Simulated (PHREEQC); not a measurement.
Part of a PHREEQC output (ion-association model, wateq4f.dat) (species under 1e-09 mol/kgw left out):

```
Initial solution 1.

-----------------------------Solution composition------------------------------

	Elements           Molality       Moles

	Cl                2.440e-02   2.440e-02
	K                 4.600e-03   4.600e-03
	S(6)              4.000e-02   4.000e-02
	Zn                9.900e-03   9.900e-03

----------------------------Description of solution----------------------------

                                       pH  =   1.335      Charge balance
                                       pe  =   4.000
                        Activity of water  =   0.998
                 Ionic strength (mol/kgw)  =   9.276e-02
                       Mass of water (kg)  =   1.000e+00
                 Total alkalinity (eq/kg)  =  -8.000e-02
                       Temperature (°C)  =  20.00
                  Electrical balance (eq)  =  -1.149e-17
 Percent error, 100*(Cat-|An|)/(Cat+|An|)  =  -0.00
                               Iterations  =  10
                                  Total H  = 1.110924e+02
                                  Total O  = 5.566622e+01

----------------------------Distribution of species----------------------------

                                               Log       Log       Log    mole V
   Species          Molality    Activity  Molality  Activity     Gamma  cm³/mol

   H+              5.576e-02   4.626e-02    -1.254    -1.335    -0.081      0.00
   H2O             5.551e+01   9.978e-01     1.744    -0.001     0.000     18.05
Cl            2.440e-02
   Cl-             2.425e-02   1.871e-02    -1.615    -1.728    -0.113     (0)
   ZnCl+           1.415e-04   1.098e-04    -3.849    -3.959    -0.110     (0)
   ZnCl2           2.063e-06   2.108e-06    -5.685    -5.676     0.009     (0)
   ZnCl3-          5.530e-08   4.292e-08    -7.257    -7.367    -0.110     (0)
K             4.600e-03
   K+              4.469e-03   3.447e-03    -2.350    -2.463    -0.113     (0)
   KSO4-           1.310e-04   1.041e-04    -3.883    -3.983    -0.100     (0)
S(6)          4.000e-02
   HSO4-           2.424e-02   1.898e-02    -1.615    -1.722    -0.106     (0)
   SO4-2           1.220e-02   4.696e-03    -1.914    -2.328    -0.415     (0)
   ZnSO4           2.828e-03   2.889e-03    -2.548    -2.539     0.009     (0)
   Zn(SO4)2-2      2.989e-04   1.147e-04    -3.525    -3.941    -0.416     (0)
   KSO4-           1.310e-04   1.041e-04    -3.883    -3.983    -0.100     (0)
Zn            9.900e-03
   Zn+2            6.629e-03   2.730e-03    -2.179    -2.564    -0.385     (0)
   ZnSO4           2.828e-03   2.889e-03    -2.548    -2.539     0.009     (0)
   Zn(SO4)2-2      2.989e-04   1.147e-04    -3.525    -3.941    -0.416     (0)
   ZnCl+           1.415e-04   1.098e-04    -3.849    -3.959    -0.110     (0)
   ZnCl2           2.063e-06   2.108e-06    -5.685    -5.676     0.009     (0)
   ZnCl3-          5.530e-08   4.292e-08    -7.257    -7.367    -0.110     (0)

------------------------------Saturation indices-------------------------------

  Phase               SI** log IAP   log K(293 K,   1 atm)

  Bianchite        -3.14     -4.90   -1.76  ZnSO4:6H2O
  Goslarite        -2.90     -4.90   -2.00  ZnSO4:7H2O
  H2(g)           -10.67    -13.80   -3.13  H2
  H2O(g)           -1.64     -0.00    1.64  H2O
  O2(g)           -63.57    -66.43   -2.85  O2
  Zincite(c)      -11.31      0.10   11.41  ZnO
  Zincosite        -8.14     -4.89    3.25  ZnSO4
  Zn(OH)2-a       -12.35      0.10   12.45  Zn(OH)2
  Zn(OH)2-b       -11.65      0.10   11.75  Zn(OH)2
  Zn(OH)2-c       -12.10      0.10   12.20  Zn(OH)2
  Zn(OH)2-e       -11.40      0.10   11.50  Zn(OH)2
  Zn(OH)2-g       -11.61      0.10   11.71  Zn(OH)2
  Zn2(OH)2SO4     -12.29     -4.79    7.50  Zn2(OH)2SO4
  Zn2(OH)3Cl      -18.05     -2.85   15.20  Zn2(OH)3Cl
  Zn3O(SO4)2      -29.47     -9.68   19.80  ZnO:2ZnSO4
  Zn4(OH)6SO4     -32.98     -4.58   28.40  Zn4(OH)6SO4
  Zn5(OH)8Cl2     -44.10     -5.60   38.50  Zn5(OH)8Cl2
  ZnCl2           -13.27     -6.02    7.25  ZnCl2
  ZnMetal         -36.78    -10.56   26.22  Zn
  ZnO(a)          -11.21      0.10   11.31  ZnO
  ZnSO4:H2O        -4.46     -4.89   -0.44  ZnSO4:H2O

**For a gas, SI = log10(fugacity). Fugacity = pressure * phi / 1 atm.
  For ideal gases, phi = 1.
```

Question: What share of the K does its main species hold, and what mean charge does dissolved K carry?

Answer: K+ holds 97 % of the K; over all its species the charge per K is 0.94.

This is a speciation only: nothing precipitates in the calculation. Rows of some solids may be left out of the saturation table. The pe isn't typed and stays at its default of 4, so the indices of metals, sulfur and redox gases mean little.
